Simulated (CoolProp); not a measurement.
A simple Rankine cycle with 1-butene: condensing at 306.15 K, boiler at 1.28 MPa, turbine inlet 361.3 K, turbine efficiency 0.65, pump efficiency 0.7, no recuperator. Each further row changes one setting.

Computed with CoolProp (reference Helmholtz-energy equation of state, Lemmon 2005). It is a short technical equation, of lower accuracy than the large ones.

```csv
case,thermal efficiency (%),net work (kJ/kg),heat in (kJ/kg),turbine exit temperature (K),volume ratio over the turbine
as stated,7.6,31.7,417,325.5,3.62
turbine inlet 381.3 K,7.6,35.1,460,347.9,3.53
condensing temperature 298.15 K,8.7,38.0,435,320.0,4.57
boiler pressure 0.896 MPa,5.7,24.5,432,338.3,2.42
turbine efficiency 0.55,6.4,26.5,417,328.5,3.66
```
